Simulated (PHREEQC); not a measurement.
0.27 g of hydrous ferric oxide (600 m²/g; 0.2 weak and 0.005 strong sites per Fe, Dzombak-Morel constants, diffuse double layer) in 1 kg of water with 0.005 mol/kgw of an inert sodium salt and 0.52 mmol/kgw NaH2PO4, 0.87 mmol/kgw NaAsO2 and 0.0051 mmol/kgw NiCl2, at 25 °C; the pH is set by adding NaOH or the inert anion's acid. The system is closed to oxygen. CO2 from the air is kept out. Nothing may precipitate in this run.

Computed with PHREEQC (ion-association model, wateq4f.dat).

| pH | P sorbed (%) | As sorbed (%) | Ni sorbed (%) | surface charge σ (C/m²) | surface potential ψ (mV) |
|---|---|---|---|---|---|
| 3 | 98.5 | 3.4 | 0.0 | 0.032 | 96 |
| 3.38 | 97.5 | 4.5 | 0.0 | 0.023 | 83 |
| 3.75 | ? | 5.8 | 0.0 | 0.017 | 68 |
| 4.12 | 92.9 | 7.4 | 0.0 | 0.011 | 52 |
| 4.5 | 88.4 | 9.7 | 0.1 | 0.007 | 36 |
| 4.88 | 82.1 | 12.9 | 0.7 | 0.004 | 21 |
| 5.25 | ? | 17.2 | 3.9 | 0.001 | 6 |
| 5.62 | 64.5 | ? | 17.4 | -0.002 | -9 |
| 6 | 53.2 | 29.1 | 51.5 | -0.004 | -22 |
| 6.38 | 41.5 | 36.6 | 84.0 | -0.007 | -35 |
| 6.75 | 30.4 | 44.3 | 96.4 | -0.009 | -44 |
| 7.12 | 20.7 | 51.7 | 99.3 | -0.011 | -51 |
| 7.5 | 13.2 | 58.0 | 99.9 | -0.012 | -54 |
| 7.88 | 8.4 | 62.3 | 100.0 | -0.012 | -55 |
| 8.25 | 5.6 | 64.6 | 100.0 | -0.012 | -54 |
| 8.62 | 4.1 | 65.6 | 100.0 | -0.013 | -55 |
| 9 | 3.3 | 65.8 | 100.0 | -0.013 | -58 |

### Question
What belongs in the gaps?

### Answer

- 3.75, P sorbed (%): 95.8
- 5.25, P sorbed (%): 74.1
- 5.62, As sorbed (%): 22.5

Species that the database lacks are ignored. H3PO4, which wateq4f.dat lacks, is added to it with the constant of phreeqc.dat. The database has no phosphate complexes of Ni. The oxide is taken as insoluble; below pH 4 it would dissolve.
